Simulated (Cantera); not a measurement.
Stirred combustor or abatement burner

A perfectly stirred reactor is fed with 4.23 % C2H4, 20.1 % O2, 75.7 % N2, at 1200000 Pa; it is adiabatic with a 300 K inlet, and is followed from long to short residence time, starting on the burning branch (τ in s: 0.26, 0.14, 0.07, 0.036, 0.019, 0.0096, 0.005, 0.0026, 0.0013, 0.00069, 0.00035, 0.00018, 9.4e-05).

Computed with Cantera and GRI-Mech 3.0 (53 species, 325 reactions). GRI-Mech 3.0 was tuned for natural gas; its chemistry of ethylene as a main component is partial and can be far from experiment. The pressure lies above the range GRI-Mech 3.0 was tuned for (to about 10 atm).

```tsv
τ (s)	T (K)	x C2H4	x O2	x OH	x NO	x H2	x H	x HCO
0.26	1875	6.62e-7	0.0742	0.000427	0.000136	1.11e-5	7.21e-7	4.45e-10
0.14	1875	1.18e-6	0.0743	0.000443	8.39e-5	1.24e-5	8.33e-7	8.25e-10
0.070	1875	2.20e-6	0.0743	0.000472	5.14e-5	1.50e-5	1.07e-6	1.65e-9
0.036	1874	3.85e-6	0.0743	0.000518	3.48e-5	1.93e-5	1.52e-6	3.19e-9
0.019	1872	6.36e-6	0.0744	0.000583	2.62e-5	2.61e-5	2.31e-6	6.05e-9
0.0096	1870	1.05e-5	0.0745	0.000679	2.13e-5	3.77e-5	3.91e-6	1.21e-8
0.0050	1867	1.66e-5	0.0746	0.000798	1.87e-5	5.53e-5	6.77e-6	2.35e-8
0.0026	1862	2.58e-5	0.0748	0.000943	1.72e-5	8.23e-5	1.20e-5	4.65e-8
0.0013	1855	4.07e-5	0.0752	0.00113	1.57e-5	0.000126	2.23e-5	9.69e-8
0.00069	1844	6.18e-5	0.0757	0.00131	1.39e-5	0.000187	3.90e-5	1.92e-7
0.00035	1827	9.76e-5	0.0766	0.00151	1.14e-5	0.000285	6.99e-5	4.03e-7
0.00018	1799	0.000158	0.0783	0.00165	8.63e-6	0.000429	0.000119	8.45e-7
9.4e-5	1752	0.000277	0.0812	0.00165	5.58e-6	0.000645	0.000185	1.77e-6
```
x: mole fraction; the columns are a selection and need not sum to one.
